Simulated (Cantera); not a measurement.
**Stirred combustor or abatement burner**

A perfectly stirred reactor is fed with C2H6 : O2 : N2 = 1 : 2.19 : 9.62 (molar parts), equivalence ratio 1.6, at 750 Torr; it is adiabatic with a 350 K inlet, and is followed from long to short residence time, starting on the burning branch (τ in s: 0.19, 0.08, 0.034, 0.015, 0.0062, 0.0026, 0.0011, 0.00048, 0.0002, 8.7e-05, 3.7e-05).

Detailed kinetics in Cantera: GRI-Mech 3.0 (53 species, 325 reactions).

```csv
τ (s),T (K),x C2H6,x O2,x CH2O,x NO,x H2O2,x HO2,x CH3
0.19,1816,6.17e-6,0.000313,4.21e-6,1.52e-5,2.41e-9,5.30e-8,0.000161
0.080,1814,1.25e-5,0.000561,6.96e-6,1.59e-5,4.95e-9,1.11e-7,0.000234
0.034,1810,2.43e-5,0.000967,1.13e-5,1.64e-5,9.91e-9,2.29e-7,0.000328
0.015,1801,4.55e-5,0.00161,1.80e-5,1.60e-5,1.91e-8,4.61e-7,0.000446
0.0062,1785,9.21e-5,0.00289,3.07e-5,1.39e-5,3.92e-8,1.03e-6,0.000624
0.0026,1753,0.000207,0.00560,5.59e-5,9.30e-6,8.66e-8,2.57e-6,0.000874
0.0011,1626,0.000930,0.0174,0.000163,1.35e-6,3.46e-7,1.35e-5,0.00115
0.00048,350,0.0781,0.171,<1e-12,<1e-12,<1e-12,<1e-12,<1e-12
0.00020,350,0.0781,0.171,<1e-12,<1e-12,<1e-12,<1e-12,<1e-12
8.7e-5,350,0.0781,0.171,<1e-12,<1e-12,<1e-12,<1e-12,<1e-12
3.7e-5,350,0.0781,0.171,<1e-12,<1e-12,<1e-12,<1e-12,<1e-12
```
x: mole fraction; the columns are a selection and need not sum to one.
